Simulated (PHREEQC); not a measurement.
Solution (25 °C): 0.26 mol/kgw KH2PO4, 0.00095 mol/kgw Na2HPO4 and 0.014 mol/kgw NaCl. Closed to the air; pH follows from the charge balance.

Equilibrium calculation in PHREEQC: ion-association model, phreeqc.dat.

### Question
Give the saturation index SI = log(IAP/K) of Halite (NaCl), Sylvite (KCl), before anything precipitates. Which could form?

### Answer
Halite -5.52; Sylvite -3.66. All of them are undersaturated. (pH 4.54.)
